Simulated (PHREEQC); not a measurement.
PHREEQC input (ion-association model, wateq4f.dat):

```
SOLUTION 1
  temp 49
  units mol/kgw
  pH 7 charge
  F 0.30636
  N(-3) 0.22112
  Si 0.00056
END
```

Output (species under 1e-12 mol/kgw left out):

```
Initial solution 1.

-----------------------------Solution composition------------------------------

	Elements           Molality       Moles

	F                 3.064e-01   3.064e-01
	N(-3)             2.211e-01   2.211e-01
	Si                5.600e-04   5.600e-04

----------------------------Description of solution----------------------------

                                       pH  =   3.822      Charge balance
                                       pe  =   4.000
                        Activity of water  =   0.992
                 Ionic strength (mol/kgw)  =   2.219e-01
                       Mass of water (kg)  =   1.000e+00
                 Total alkalinity (eq/kg)  =  -8.524e-02
                       Temperature (°C)  =  49.00
                  Electrical balance (eq)  =  -9.295e-13
 Percent error, 100*(Cat-|An|)/(Cat+|An|)  =  -0.00
                               Iterations  =  23
                                  Total H  = 1.119799e+02
                                  Total O  = 5.550622e+01

----------------------------Distribution of species----------------------------

                                               Log       Log       Log    mole V
   Species          Molality    Activity  Molality  Activity     Gamma  cm³/mol

   H+              1.917e-04   1.508e-04    -3.717    -3.822    -0.104      0.00
   OH-             4.782e-10   3.291e-10    -9.320    -9.483    -0.162     (0)
   H2O             5.551e+01   9.917e-01     1.744    -0.004     0.000     18.23
F             3.064e-01
   F-              1.843e-01   1.268e-01    -0.735    -0.897    -0.162     (0)
   HF              4.281e-02   4.506e-02    -1.368    -1.346     0.022     (0)
   HF2-            3.592e-02   2.472e-02    -1.445    -1.607    -0.162     (0)
   H2F2            2.036e-03   2.143e-03    -2.691    -2.669     0.022     (0)
   SiF6-2          5.600e-04   1.529e-04    -3.252    -3.816    -0.564     (0)
N(-3)         2.211e-01
   NH4+            2.211e-01   1.619e-01    -0.655    -0.791    -0.135     (0)
   NH3             2.924e-06   2.924e-06    -5.534    -5.534     0.000     (0)
Si            5.600e-04
   SiF6-2          5.600e-04   1.529e-04    -3.252    -3.816    -0.564     (0)

------------------------------Saturation indices-------------------------------

  Phase               SI** log IAP   log K(322 K,   1 atm)

  Chalcedony       -9.15    -12.45   -3.29  SiO2
  Cristobalite     -9.16    -12.45   -3.29  SiO2
  H2(g)           -15.64    -18.89   -3.25  H2
  H2O(g)           -0.94     -0.00    0.94  H2O
  NH3(g)           -6.86     -5.53    1.32  NH3
  O2(g)           -44.41    -47.44   -3.03  O2
  Quartz           -8.79    -12.45   -3.65  SiO2
  Silicagel        -9.67    -12.45   -2.78  SiO2
  SiO2(a)          -9.92    -12.45   -2.53  SiO2

**For a gas, SI = log10(fugacity). Fugacity = pressure * phi / 1 atm.
  For ideal gases, phi = 1.
```

This is a speciation only: nothing precipitates in the calculation. Constants without temperature data keep their 25 °C values here. SiF6-2 is the database's only silicon fluoride. Rows of some solids may be left out of the saturation table. The pe isn't typed and stays at its default of 4, so the indices of metals, sulfur and redox gases mean little. Solids whose constants lack an enthalpy keep their 25 °C log K in the table.
